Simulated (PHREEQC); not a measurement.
PHREEQC input (ion-association model, wateq4f.dat):

```
SOLUTION 1
  temp 25
  units mol/kgw
  pH 7 charge
  S(6) 0.1392
  Mn(2) 0.0092
  Cl 0.0112
  Ni 0.0056
  I 0.0027
  Li 0.0027
END
```

Output:

```
Initial solution 1.

-----------------------------Solution composition------------------------------

	Elements           Molality       Moles

	Cl                1.120e-02   1.120e-02
	I                 2.700e-03   2.700e-03
	Li                2.700e-03   2.700e-03
	Mn(2)             9.200e-03   9.200e-03
	Ni                5.600e-03   5.600e-03
	S(6)              1.392e-01   1.392e-01

----------------------------Description of solution----------------------------

                                       pH  =   0.925      Charge balance
                                       pe  =   4.000
                        Activity of water  =   0.995
                 Ionic strength (mol/kgw)  =   2.078e-01
                       Mass of water (kg)  =   1.000e+00
                 Total alkalinity (eq/kg)  =  -2.600e-01
                       Temperature (°C)  =  25.00
                  Electrical balance (eq)  =   2.630e-12
 Percent error, 100*(Cat-|An|)/(Cat+|An|)  =   0.00
                               Iterations  =   9
                                  Total H  = 1.112724e+02
                                  Total O  = 5.606302e+01

----------------------------Distribution of species----------------------------

                                               Log       Log       Log    mole V
   Species          Molality    Activity  Molality  Activity     Gamma  cm³/mol

   H+              1.492e-01   1.188e-01    -0.826    -0.925    -0.099      0.00
   OH-             1.191e-13   8.385e-14   -12.924   -13.077    -0.153     (0)
   H2O             5.551e+01   9.946e-01     1.744    -0.002     0.000     18.07
Cl            1.120e-02
   Cl-             1.107e-02   7.850e-03    -1.956    -2.105    -0.149     (0)
   MnCl+           9.261e-05   6.819e-05    -4.033    -4.166    -0.133     (0)
   NiCl+           3.242e-05   2.415e-05    -4.489    -4.617    -0.128     (0)
   NiCl2           6.561e-07   6.882e-07    -6.183    -6.162     0.021     (0)
   MnCl2           2.227e-07   2.336e-07    -6.652    -6.631     0.021     (0)
   MnCl3-          6.860e-10   5.051e-10    -9.164    -9.297    -0.133     (0)
H(0)          1.904e-13
   H2              9.518e-14   9.984e-14   -13.021   -13.001     0.021     (0)
I             2.700e-03
   I-              2.700e-03   2.011e-03    -2.569    -2.697    -0.128     (0)
Li            2.700e-03
   Li+             2.618e-03   1.975e-03    -2.582    -2.704    -0.122     (0)
   LiSO4-          8.163e-05   6.010e-05    -4.088    -4.221    -0.133     (0)
Mn(2)         9.200e-03
   Mn+2            6.587e-03   2.132e-03    -2.181    -2.671    -0.490     (0)
   MnSO4           2.520e-03   2.643e-03    -2.599    -2.578     0.021     (0)
   MnCl+           9.261e-05   6.819e-05    -4.033    -4.166    -0.133     (0)
   MnCl2           2.227e-07   2.336e-07    -6.652    -6.631     0.021     (0)
   MnCl3-          6.860e-10   5.051e-10    -9.164    -9.297    -0.133     (0)
   MnOH+           6.235e-13   4.590e-13   -12.205   -12.338    -0.133     (0)
   Mn(OH)3-        2.697e-35   1.986e-35   -34.569   -34.702    -0.133     (0)
Ni            5.600e-03
   Ni+2            3.978e-03   1.225e-03    -2.400    -2.912    -0.512     (0)
   NiSO4           1.587e-03   1.665e-03    -2.799    -2.779     0.021     (0)
   NiCl+           3.242e-05   2.415e-05    -4.489    -4.617    -0.128     (0)
   Ni(SO4)2-2      2.024e-06   6.233e-07    -5.694    -6.205    -0.512     (0)
   NiCl2           6.561e-07   6.882e-07    -6.183    -6.162     0.021     (0)
   NiOH+           1.901e-12   1.416e-12   -11.721   -11.849    -0.128     (0)
   Ni(OH)2         8.190e-21   8.591e-21   -20.087   -20.066     0.021     (0)
   Ni(OH)3-        9.660e-31   7.196e-31   -30.015   -30.143    -0.128     (0)
O(0)          0.000e+00
   O2              0.000e+00   0.000e+00   -66.404   -66.383     0.021     (0)
S(6)          1.392e-01
   HSO4-           1.108e-01   8.049e-02    -0.955    -1.094    -0.139     (0)
   SO4-2           2.418e-02   6.971e-03    -1.617    -2.157    -0.540     (0)
   MnSO4           2.520e-03   2.643e-03    -2.599    -2.578     0.021     (0)
   NiSO4           1.587e-03   1.665e-03    -2.799    -2.779     0.021     (0)
   LiSO4-          8.163e-05   6.010e-05    -4.088    -4.221    -0.133     (0)
   Ni(SO4)2-2      2.024e-06   6.233e-07    -5.694    -6.205    -0.512     (0)

------------------------------Saturation indices-------------------------------

  Phase               SI** log IAP   log K(298 K,   1 atm)

  Birnessite      -34.58      9.03   43.60  MnO2
  Bunsenite       -13.51     -1.06   12.45  NiO
  H2(g)            -9.85    -13.00   -3.15  H2
  H2O(g)           -1.51     -0.00    1.51  H2O
  Hausmannite     -53.65      7.38   61.03  Mn3O4
  Manganite       -21.24      4.10   25.34  MnOOH
  MnCl2:4H2O       -9.60     -6.89    2.71  MnCl2:4H2O
  MnSO4            -7.50     -4.83    2.67  MnSO4
  Morenosite       -2.72     -5.08   -2.36  NiSO4:7H2O
  Ni(OH)2         -11.87     -1.07   10.80  Ni(OH)2
  Ni4(OH)6SO4     -40.27     -8.27   32.00  Ni4(OH)6SO4
  Nsutite         -33.54      9.03   42.56  MnO2
  O2(g)           -63.49    -66.38   -2.89  O2
  Pyrochroite     -16.03     -0.83   15.20  Mn(OH)2
  Pyrolusite      -32.35      9.03   41.38  MnO2
  Retgersite       -3.04     -5.08   -2.04  NiSO4:6H2O

**For a gas, SI = log10(fugacity). Fugacity = pressure * phi / 1 atm.
  For ideal gases, phi = 1.
```

Precipitation was switched off in this run. Complexes and solids missing from the database can't appear. Rows of some solids may be left out of the saturation table. The pe isn't typed and stays at its default of 4, so the indices of metals, sulfur and redox gases mean little.
